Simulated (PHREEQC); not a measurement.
Predominance of Ca at 40 °C: total Ca 4e-05 mol/kgw, in an inert sodium salt; pH is set by adding NaOH or an inert acid, and the ionic strength runs from 0.10 to 0.42 mol/kgw over the map. No CO2 enters from the air. The second axis is log10 of total P in mol/kgw; Ca is present as Ca, under 0.21 atm of O2. Only these solids could form: Portlandite, Hydroxyapatite.  Each point names the form that holds most of the Ca.

Equilibrium calculation in PHREEQC: ion-association model, wateq4f.dat.

```
log total P | pH from 1 to 9 in steps of 0.5
  -1.2 | 1 1 1 1 1 1 1 1 1 1 1 3 3 2 2 2 2
 -1.62 | 1 1 1 1 1 1 1 1 1 1 1 1 1 2 2 2 2
 -2.03 | 1 1 1 1 1 1 1 1 1 1 1 1 1 2 2 2 2
 -2.45 | 1 1 1 1 1 1 1 1 1 1 1 1 1 1 2 2 2
 -2.87 | 1 1 1 1 1 1 1 1 1 1 1 1 1 1 2 2 2
 -3.28 | 1 1 1 1 1 1 1 1 1 1 1 1 1 1 1 2 2
  -3.7 | 1 1 1 1 1 1 1 1 1 1 1 1 1 1 1 2 2
 -4.12 | 1 1 1 1 1 1 1 1 1 1 1 1 1 1 1 1 2
 -4.53 | 1 1 1 1 1 1 1 1 1 1 1 1 1 1 1 1 1
 -4.95 | 1 1 1 1 1 1 1 1 1 1 1 1 1 1 1 1 1
 -5.37 | 1 1 1 1 1 1 1 1 1 1 1 1 1 1 1 1 1
 -5.78 | 1 1 1 1 1 1 1 1 1 1 1 1 1 1 1 1 1
  -6.2 | 1 1 1 1 1 1 1 1 1 1 1 1 1 1 1 1 1
```

Key: 1 = Ca+2, 2 = Hydroxyapatite (solid), 3 = CaHPO4 (aq).

Phases and species missing from the database can't appear, and slow reactions may keep a real system off this map. H3PO4, which wateq4f.dat lacks, is added to it with the constant of phreeqc.dat. Constants without temperature data keep their 25 °C values here.
